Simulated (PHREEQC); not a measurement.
Spent oxide etchant (model solution)

Solution (25 °C): 0.011 mol/kgw HF and 0.0026 mol/kgw H2SiF6. Closed to the air; pH follows from the charge balance.

The numbers come from PHREEQC with the ion-association model, phreeqc.dat.

Question: Give the saturation index SI = log(IAP/K) of Chalcedony (SiO2), Quartz (SiO2), before anything precipitates. Which could form?

Answer: Chalcedony -2.71; Quartz -2.28. All of them are undersaturated. (pH 2.23.)

SiF6-2 is the database's only silicon fluoride.

A positive SI says that a solid can form, not how fast.
